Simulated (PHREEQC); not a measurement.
Solution (25 °C): 0.0013 mol MgCl2, 0.1 mol KCl and 0.088 mol NaCl per kg of water. Closed to the air; pH follows from the charge balance.

All values are PHREEQC results (ion-association model, phreeqc.dat), not measurements.

Q: Give the saturation index SI = log(IAP/K) of Halite (NaCl), Sylvite (KCl), before anything precipitates. Which could form?

A: Halite -3.61; Sylvite -2.91. All of them are undersaturated.
